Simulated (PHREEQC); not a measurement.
Predominance of Mn at 25 °C: total Mn 7e-06 mol/kgw, in an inert sodium salt; pH is set by adding NaOH or an inert acid, and the ionic strength runs from 0.010 to 0.15 mol/kgw over the map. No CO2 enters from the air. The second axis is pe, inside the stability field of water, with full redox equilibrium. Solids allowed: Pyrochroite, Pyrolusite, Manganite, Hausmannite, Bixbyite. Others were left out.  Each point names the form that holds most of the Mn.

Equilibrium calculation in PHREEQC: ion-association model, wateq4f.dat.

Which form predominates at each of these points? (1) pH 12, pe -1 (Eh -0.06 V); (2) pH 9, pe 9.5 (Eh 0.56 V); (3) pH 12, pe -7 (Eh -0.41 V).

(1) Hausmannite (solid); (2) Pyrolusite (solid); (3) Pyrochroite (solid).

Phases and species missing from the database can't appear, and slow reactions may keep a real system off this map.
